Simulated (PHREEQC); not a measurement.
Part of a PHREEQC output (ion-association model, phreeqc.dat) (species under 1e-09 mol/kgw left out):

```
Initial solution 1.

-----------------------------Solution composition------------------------------

	Elements           Molality       Moles

	Br                1.400e-01   1.400e-01
	Cu(2)             1.400e-03   1.400e-03
	Mn(2)             1.300e-04   1.300e-04
	S(6)              1.530e-03   1.530e-03

----------------------------Description of solution----------------------------

                                       pH  =   0.949      Charge balance
                                       pe  =   4.000
    Specific Conductance (µS/cm,  25°C)  = 48115
                        Density (g/cm³)  =   1.00507
                               Volume (L)  =   1.00646
                        Activity of water  =   0.995
                 Ionic strength (mol/kgw)  =   1.436e-01
                       Mass of water (kg)  =   1.000e+00
                 Total alkalinity (eq/kg)  =  -1.400e-01
                       Temperature (°C)  =  25.00
                  Electrical balance (eq)  =   2.846e-16
 Percent error, 100*(Cat-|An|)/(Cat+|An|)  =   0.00
                               Iterations  =   9
                                  Total H  = 1.111524e+02
                                  Total O  = 5.551234e+01

----------------------------Distribution of species----------------------------

                                               Log       Log       Log    mole V
   Species          Molality    Activity  Molality  Activity     Gamma  cm³/mol

   H+              1.387e-01   1.125e-01    -0.858    -0.949    -0.091      0.00
   H2O             5.551e+01   9.952e-01     1.744    -0.002     0.000     18.07
Br            1.400e-01
   Br-             1.400e-01   1.013e-01    -0.854    -0.995    -0.141     24.87
Cu(2)         1.400e-03
   Cu+2            1.391e-03   5.022e-04    -2.857    -3.299    -0.443    -25.85
   CuSO4           8.674e-06   8.966e-06    -5.062    -5.047     0.014     13.09
Mn(2)         1.300e-04
   Mn+2            1.293e-04   4.667e-05    -3.888    -4.331    -0.443    -17.84
   MnSO4           7.021e-07   7.257e-07    -6.154    -6.139     0.014     22.54
S(6)          1.530e-03
   HSO4-           1.255e-03   9.562e-04    -2.901    -3.019    -0.118     40.59
   SO4-2           2.654e-04   8.744e-05    -3.576    -4.058    -0.482     15.82
   CuSO4           8.674e-06   8.966e-06    -5.062    -5.047     0.014     13.09
   MnSO4           7.021e-07   7.257e-07    -6.154    -6.139     0.014     22.54

------------------------------Saturation indices-------------------------------

  Phase               SI** log IAP   log K(298 K,   1 atm)

  H2(g)            -9.95    -13.05   -3.10  H2
  H2O(g)           -1.50     -0.00    1.50  H2O
  Hausmannite     -58.44      2.59   61.03  Mn3O4
  Manganite       -22.83      2.51   25.34  MnOOH
  O2(g)           -63.40    -66.29   -2.89  O2
  Pyrochroite     -17.64     -2.44   15.20  Mn(OH)2
  Pyrolusite      -33.92      7.46   41.38  MnO2:H2O

**For a gas, SI = log10(fugacity). Fugacity = pressure * phi / 1 atm.
  For ideal gases, phi = 1.
```

Question: What share of the S does its main species hold, and what mean charge does dissolved S carry?

Answer: HSO4- holds 82 % of the S; over all its species the charge per S is -1.17.

No solid was allowed to form. Rows of some solids may be left out of the saturation table. The pe isn't typed and stays at its default of 4, so the indices of metals, sulfur and redox gases mean little.
